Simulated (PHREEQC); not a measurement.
Predominance of As at 25 °C: total As 0.002 mol/kgw, F 0.00072, in an inert sodium salt; pH is set by adding NaOH or an inert acid, and the ionic strength runs from 0.11 to 0.26 mol/kgw over the map. No CO2 enters from the air. The second axis is pe, inside the stability field of water, with full redox equilibrium. Only these solids could form: Arsenolite, As_native.  Each point names the form that holds most of the As.

The numbers come from PHREEQC with the ion-association model, wateq4f.dat.

### Question
At pe = 8, how does the predominant form change with pH (grid from 1 to 12, step 1)?

### Answer
H3AsO3 (aq) at pH 1; H3AsO4 (aq) at pH 2; H2AsO4- at pH 3 to 6; HAsO4-2 at pH 7 to 11; AsO4-3 at pH 12.

### Question
At pe = -5.5, how does the predominant form change with pH (grid from 6 to 13, step 1)?

### Answer
As_native (solid) at pH 6 to 8; H3AsO3 (aq) at pH 9; H2AsO3- at pH 10; HAsO4-2 at pH 11; AsO4-3 at pH 12 to 13.

Phases and species missing from the database can't appear, and slow reactions may keep a real system off this map.
